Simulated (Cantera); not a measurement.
A Cantera script and what it prints.

```python
import numpy as np
import cantera as ct

gas_names = """
    C CCL CCLF3 CCL2 CCL2F2 CCL3 CCL3F CCL4 CF CF2 CF3 CF4 CH CHCL CHCLF2 CHCL2F CHCL3 CHF3 CH2 CH2CLF
    CH2CL2 CH2F2 CH3 CH3CL CH3F CH4 C2 C2CL2 C2CL4 C2CL6 C2F2 C2F4 C2H C2HCL C2HF C2H2,acetylene
    C2H2,vinylidene C2H3,vinyl C2H4 C2H5 C2H6 C3 C3H3,propargyl C3H4,allene C3H4,propyne C3H4,cyclo-
    C3H5,allyl C3H6,propylene C3H6,cyclo- C3H7,n-propyl C3H7,i-propyl C3H8 C4 C4H2 C4H4,1,3-cyclo-
    C4H6,butadiene C4H6,2-butyne C4H6,cyclo- C4H8,1-butene C4H8,cis2-buten C4H8,tr2-butene
    C4H8,isobutene C4H8,cyclo- C4H9,n-butyl C4H9,i-butyl C4H9,s-butyl C4H9,t-butyl C4H10,isobutane
    C4H10,n-butane C5 C5H6,1,3cyclo- C5H8,cyclo- C5H10,1-pentene C5H10,cyclo- C5H11,pentyl
    C5H11,t-pentyl C5H12,n-pentane C5H12,i-pentane CH3C(CH3)2CH3 C6H2 C6H5,phenyl C6H6 C6H10,cyclo-
    C6H12,1-hexene C6H12,cyclo- C6H13,n-hexyl C7H7,benzyl C7H8 C7H14,1-heptene C7H15,n-heptyl
    C7H16,n-heptane C8H8,styrene C8H10,ethylbenz C8H16,1-octene C8H17,n-octyl C8H18,isooctane
    C8H18,n-octane C9H19,n-nonyl C10H8,naphthale C10H21,n-decyl C12H9,o-bipheny C12H10,bipheny CL CLF
    CLF3 CL2 F F2 H HCL HF H2 H2F2 H3F3 H4F4 H5F5 H6F6 H7F7 Si SiC SiC2 SiC4H12 SiCL SiCL2 SiCL3 SiCL4
    SiF SiF2 SiF3 SiF4 SiH SiHCL3 SiHF3 SiH2 SiH2CL2 SiH2F2 SiH3 SiH3CL SiH3F SiH4 Si2 Si2C Si3
""".split()
cond_names = """
    C(gr) C6H6(L) C7H8(L) C8H18(L),n-octa Si(cr) Si(L) SiC(b)
""".split()


def load(file, names, dense=False):
    # The tables refer to 1 bar. Condensed volumes are neglected.
    table = {s.name: s for s in ct.Species.list_from_file(file)}
    out = []
    for n in names:
        d = dict(table[n].input_data)
        d["thermo"] = dict(d["thermo"], **{"reference-pressure": 1e5})
        if dense:
            d["equation-of-state"] = {"model": "constant-volume", "density": "1e6 g/cm^3"}
        out.append(ct.Species.from_dict(d))
    return out


gas = ct.Solution(thermo="ideal-gas", species=load("nasa_gas.yaml", gas_names))
cond = {s.name: ct.Solution(thermo="fixed-stoichiometry", species=[s], name=s.name)
        for s in load("nasa_condensed.yaml", cond_names, dense=True)}
atoms = {
    'c-C4F8': {'C': 4, 'F': 8},
    'HCl': {'H': 1, 'CL': 1},
    'H2': {'H': 2},
    'Si': {'Si': 1},
}
top_T = {'C(gr)': 4500, 'SiC(b)': 3050}  # K; cautious upper limits of use, not melting points


def equilibrate(T, P, feed):
    n = {}
    for name, mol in feed.items():
        for a, k in atoms[name].items():
            n[a] = n.get(a, 0.0) + k * mol
    gas.TPX = T, P, n
    mass = sum(n.values()) * gas.mean_molecular_weight
    gas.equilibrate("TP")
    valid = [c for c in cond.values() if c.min_temp <= T <= top_T.get(c.name, c.max_temp)]
    mix = ct.Mixture([(gas, mass / gas.mean_molecular_weight)] + [(c, 0.0) for c in valid])
    mix.T, mix.P = T, P
    mix.equilibrate("TP", solver="vcs", rtol=1e-11, max_steps=5000)
    return mix


results = []
T = 1598.15  # K
P = 180  # Pa
for m in [0.47, 0.59, 0.74, 0.93, 1.2, 1.4, 1.8, 2.3, 2.8, 3.5, 4.4, 5.5]:
    feed = {'c-C4F8': 1, 'HCl': 1.9, 'H2': m, 'Si': 0.6}  # mol
    mix = equilibrate(T, P, feed)
    results.append((T, P, feed, dict(zip(mix.species_names, mix.species_moles))))
    x = sorted(zip(gas.X, gas.species_names), reverse=True)
    print(f"T = {T:g} K  P = {P:g} Pa  n(H2) = {m:g} mol  gas = {mix.phase_moles(0):.4g} mol")
    print("   x: " + "  ".join(f"{s} {v:.3e}" for v, s in x if v > 1e-06))
    print("   condensed (mol): " + ("  ".join(f"{mix.phase(i).name} {mix.phase_moles(i):.4g}"
          for i in range(1, mix.n_phases) if mix.phase_moles(i) > 1e-12) or "none"))
```

Result:

```
T = 1598.15 K  P = 180 Pa  n(H2) = 0.47 mol  gas = 5.9 mol
   x: HF 4.672e-01  CL 2.828e-01  CF4 1.191e-01  SiF4 1.017e-01  HCL 1.414e-02  CL2 1.219e-02  CF2 1.373e-03  CCLF3 6.355e-04  F 6.305e-04  CF3 9.421e-05  CLF 5.597e-05  CCL2F2 2.672e-06
   condensed (mol): C(gr) 3.285
T = 1598.15 K  P = 180 Pa  n(H2) = 0.59 mol  gas = 6.077 mol
   x: HF 4.920e-01  CL 2.743e-01  CF4 1.061e-01  SiF4 9.874e-02  HCL 1.486e-02  CL2 1.146e-02  CF2 1.296e-03  F 6.125e-04  CCLF3 5.650e-04  CF3 8.639e-05  CLF 5.273e-05  CCL2F2 2.372e-06
   condensed (mol): C(gr) 3.343
T = 1598.15 K  P = 180 Pa  n(H2) = 0.74 mol  gas = 6.298 mol
   x: HF 5.209e-01  CL 2.641e-01  SiF4 9.527e-02  CF4 9.088e-02  HCL 1.575e-02  CL2 1.063e-02  CF2 1.199e-03  F 5.893e-04  CCLF3 4.846e-04  CF3 7.692e-05  CLF 4.885e-05  CCL2F2 2.036e-06
   condensed (mol): C(gr) 3.417
T = 1598.15 K  P = 180 Pa  n(H2) = 0.93 mol  gas = 6.577 mol
   x: HF 5.548e-01  CL 2.521e-01  SiF4 9.122e-02  CF4 7.313e-02  HCL 1.691e-02  CL2 9.689e-03  CF2 1.076e-03  F 5.581e-04  CCLF3 3.930e-04  CF3 6.536e-05  CLF 4.417e-05  CCL2F2 1.664e-06
   condensed (mol): C(gr) 3.509
T = 1598.15 K  P = 180 Pa  n(H2) = 1.2 mol  gas = 6.972 mol
   x: HF 5.980e-01  CL 2.364e-01  SiF4 8.606e-02  CF4 5.047e-02  HCL 1.875e-02  CL2 8.518e-03  CF2 8.938e-04  F 5.087e-04  CCLF3 2.790e-04  CF3 4.949e-05  CLF 3.775e-05  CCL2F2 1.216e-06
   condensed (mol): C(gr) 3.64
T = 1598.15 K  P = 180 Pa  n(H2) = 1.4 mol  gas = 7.261 mol
   x: HF 6.268e-01  CL 2.255e-01  SiF4 8.263e-02  CF4 3.542e-02  HCL 2.048e-02  CL2 7.746e-03  CF2 7.488e-04  F 4.656e-04  CCLF3 2.040e-04  CF3 3.795e-05  CLF 3.295e-05
   condensed (mol): C(gr) 3.736
T = 1598.15 K  P = 180 Pa  n(H2) = 1.8 mol  gas = 7.818 mol
   x: HF 6.760e-01  CL 2.029e-01  SiF4 7.675e-02  HCL 2.747e-02  CF4 9.716e-03  CL2 6.275e-03  CF2 3.922e-04  F 3.370e-04  CCLF3 6.960e-05  CLF 2.146e-05  CF3 1.438e-05
   condensed (mol): C(gr) 3.92
T = 1598.15 K  P = 180 Pa  n(H2) = 2.3 mol  gas = 8.082 mol
   x: HF 6.928e-01  CL 1.193e-01  HCL 1.114e-01  SiF4 7.423e-02  CL2 2.169e-03  F 5.004e-05  CF2 8.650e-06  CF4 4.727e-06  SiF3 2.584e-06  CLF 1.874e-06  H 1.167e-06
   condensed (mol): C(gr) 4
T = 1598.15 K  P = 180 Pa  n(H2) = 2.8 mol  gas = 8.12 mol
   x: HF 6.898e-01  HCL 2.292e-01  SiF4 7.376e-02  CL 4.763e-03  H2 2.289e-03  SiF3 1.328e-04  H 6.012e-05  CL2 3.458e-06
   condensed (mol): C(gr) 4
T = 1598.15 K  P = 180 Pa  n(H2) = 3.5 mol  gas = 8.808 mol
   x: HF 6.366e-01  HCL 2.149e-01  H2 7.927e-02  SiF4 6.733e-02  SiF3 7.734e-04  CL 7.590e-04  H 3.538e-04  SiHF3 7.970e-06  SiF2 4.300e-06  C2H2,acetylene 2.139e-06
   condensed (mol): C(gr) 4
T = 1598.15 K  P = 180 Pa  n(H2) = 4.4 mol  gas = 9.71 mol
   x: HF 5.779e-01  HCL 1.952e-01  H2 1.642e-01  SiF4 6.066e-02  SiF3 1.105e-03  H 5.092e-04  CL 4.789e-04  SiHF3 1.638e-05  SiF2 9.736e-06  C2H2,acetylene 4.429e-06
   condensed (mol): C(gr) 4
T = 1598.15 K  P = 180 Pa  n(H2) = 5.5 mol  gas = 10.81 mol
   x: HF 5.193e-01  H2 2.488e-01  HCL 1.754e-01  SiF4 5.410e-02  SiF3 1.349e-03  H 6.268e-04  CL 3.495e-04  SiHF3 2.464e-05  SiF2 1.630e-05  C2H2,acetylene 6.713e-06
   condensed (mol): C(gr) 4
```

Cantera equilibrium calculation (NASA polynomials, part measured and part estimated; ideal gas, pure solids and liquids). The feed counts by its element totals alone. The tables' values for SiF3, SiF2 are old estimates; treat these amounts as uncertain. Gases not in the tables: C2F6 and larger saturated fluorocarbons.
